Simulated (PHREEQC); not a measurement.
Part of a PHREEQC output (Pitzer model, pitzer.dat) (species under 1e-09 mol/kgw left out):

```
Initial solution 1.

-----------------------------Solution composition------------------------------

	Elements           Molality       Moles

	B                 1.300e-04   1.300e-04
	C(4)              4.000e-04   4.000e-04
	K                 8.000e-04   8.000e-04
	Na                1.300e-03   1.300e-03

----------------------------Description of solution----------------------------

                                       pH  =  11.060      Charge balance
                                       pe  =   4.000
    Specific Conductance (µS/cm,  25°C)  = 401
                        Density (g/cm³)  =   0.99716
                               Volume (L)  =   1.00297
                        Activity of water  =   1.000
                 Ionic strength (mol/kgw)  =   2.445e-03
                       Mass of water (kg)  =   1.000e+00
                 Total alkalinity (eq/kg)  =   2.100e-03
                       Total CO2 (mol/kg)  =   4.000e-04
                       Temperature (°C)  =  25.00
                  Electrical balance (eq)  =  -1.060e-12
 Percent error, 100*(Cat-|An|)/(Cat+|An|)  =  -0.00
                               Iterations  =  13
                         Gamma iterations  =   3
                      Osmotic coefficient  =   0.97773
                         Density of water  =   0.99704
                                  Total H  = 1.110142e+02
                                  Total O  = 5.550916e+01

----------------------------Distribution of species----------------------------

                                                    MacInnes  MacInnes
                                MacInnes       Log       Log       Log    mole V
   Species          Molality    Activity  Molality  Activity     Gamma  cm³/mol

   OH-             1.227e-03   1.162e-03    -2.911    -2.935    -0.024     -4.09
   H2O             5.551e+01   9.999e-01     1.744    -0.000     0.000     18.07
B             1.300e-04
   B(OH)4-         1.282e-04   1.213e-04    -3.892    -3.916    -0.024     (0)
   B(OH)3          1.832e-06   1.831e-06    -5.737    -5.737    -0.000     39.23
C(4)          4.000e-04
   CO3-2           3.451e-04   2.771e-04    -3.462    -3.557    -0.095     -3.69
   HCO3-           5.491e-05   5.271e-05    -4.260    -4.278    -0.018     24.77
   CO2             1.007e-09   1.008e-09    -8.997    -8.997     0.000     34.43
K             8.000e-04
   K+              8.000e-04   7.573e-04    -3.097    -3.121    -0.024      9.02
Na            1.300e-03
   Na+             1.300e-03   1.231e-03    -2.886    -2.910    -0.024     -1.45

------------------------------Saturation indices-------------------------------

  Phase               SI** log IAP   log K(298 K,   1 atm)

  Borax           -19.11     -6.65   12.46  Na2(B4O5(OH)4):8H2O
  Boric_acid,s     -5.71     -5.74   -0.03  B(OH)3
  CO2(g)           -7.53     -9.00   -1.47  CO2
  H2O(g)           -1.50     -0.00    1.50  H2O
  K2B4O7:4H2O     -20.98     -7.07   13.91  K2B4O7:4H2O
  Kalicinite       -7.80    -17.74   -9.94  KHCO3
  KB5O8:4H2O      -25.42    -20.75    4.67  KB5O8:4H2O
  NaB5O8:5H2O     -26.43    -20.54    5.89  NaB5O8:5H2O
  NaBO2:4H2O       -7.16      2.41    9.57  NaBO2:4H2O
  Nahcolite        -6.79    -17.53  -10.74  NaHCO3
  Natron           -8.55     -9.38   -0.82  Na2CO3:10H2O
  Trona           -15.52    -26.90  -11.38  Na3H(CO3)2:2H2O

**For a gas, SI = log10(fugacity). Fugacity = pressure * phi / 1 atm.
  For ideal gases, phi = 1.
```

### Question
What share of the C does its main species hold, and what mean charge does dissolved C carry?

### Answer
CO3-2 holds 86 % of the C; over all its species the charge per C is -1.86.

Precipitation was switched off in this run. Species that the database lacks are ignored. Rows of some solids may be left out of the saturation table. The pe isn't typed and stays at its default of 4, so the indices of metals, sulfur and redox gases mean little. The printed conductance leaves out ions that have no diffusion coefficient in the database.
